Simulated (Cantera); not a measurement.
Thermodynamics of titanium nitride, carbide and oxide coatings, feed Ti(OiPr)₄ + N₂

Feed: 1 mol Ti(OiPr)₄, 58 mol N₂, held at 24000 Pa.

These are equilibrium values from Cantera (NASA tables, ideal gas, pure condensed phases), not measurements of a reactor. Candidate condensed phases: C, C₆H₆, C₇H₈, C₈H₁₈, H₂O, Ti, TiC, TiN, TiO, TiO₂, Ti₂O₃, Ti₃O₅, Ti₄O₇; 139 gas species. The feed counts by its element totals alone. TiN, TiC: taken at fixed stoichiometry. Condensed phases not in the tables: solid solutions among these carbides, nitrides and lower oxides. Kinetics and transport are ignored.

| T (K) | x N₂ | x H₂ | x CO | x HCN | n C(graphite) | n TiN(s) | n TiC(s) |
|---|---|---|---|---|---|---|---|
| 1198 | 0.762 | 0.185 | 0.0529 | 2.74e-5 | 7.99 | 1.00 | 0 |
| 1273 | 0.762 | 0.185 | 0.0529 | 6.00e-5 | 7.99 | 1.00 | 0 |
| 1348 | 0.762 | 0.185 | 0.0530 | 0.000120 | 7.99 | 1.00 | 0 |
| 1423 | 0.762 | 0.185 | 0.0530 | 0.000224 | 7.98 | 1.00 | 0 |
| 1498 | 0.761 | 0.185 | 0.0530 | 0.000391 | 7.97 | 1.00 | 0 |
| 1573 | 0.761 | 0.185 | 0.0530 | 0.000648 | 7.95 | 1.00 | 0 |
| 1648 | 0.761 | 0.185 | 0.0530 | 0.00102 | 7.92 | 1.00 | 0 |
| 1723 | 0.761 | 0.185 | 0.0530 | 0.00155 | 7.88 | 1.00 | 0 |
| 1798 | 0.762 | 0.183 | 0.0526 | 0.00227 | 6.82 | 0 | 1.00 |
| 1873 | 0.761 | 0.182 | 0.0526 | 0.00322 | 6.74 | 0 | 1.00 |
| 1948 | 0.760 | 0.181 | 0.0526 | 0.00444 | 6.63 | 0 | 1.00 |
| 2023 | 0.759 | 0.180 | 0.0526 | 0.00596 | 6.49 | 0 | 1.00 |
| 2098 | 0.758 | 0.178 | 0.0526 | 0.00783 | 6.32 | 0 | 1.000 |
| 2173 | 0.756 | 0.176 | 0.0525 | 0.0101 | 6.11 | 0 | 1.000 |
x: gas mole fraction; n: condensed amount in mol.

From 1198 K to 1723 K the condensed part is C(graphite) + TiN(s). From 1798 K to 2173 K the condensed part is C(graphite) + TiC(s).
